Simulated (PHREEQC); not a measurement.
Dissolve 2.7 mol/kgw H2SO4, 1.1 mol/kgw SrCl2 and 4.3 mol/kgw KBr at 25 °C. Closed to the air; pH follows from the charge balance.

Equilibrium calculation in PHREEQC: Pitzer model, pitzer.dat.

Precipitation was switched off in this run.

Problem. Estimate the pH, ionic strength.

Solution. pH -1.88; ionic strength 10.3 mol/kgw.

The solution is supersaturated, for example in Celestite, so a real one may precipitate; this is no full list. In brines, pH and single-ion activities rest on the MacInnes convention.
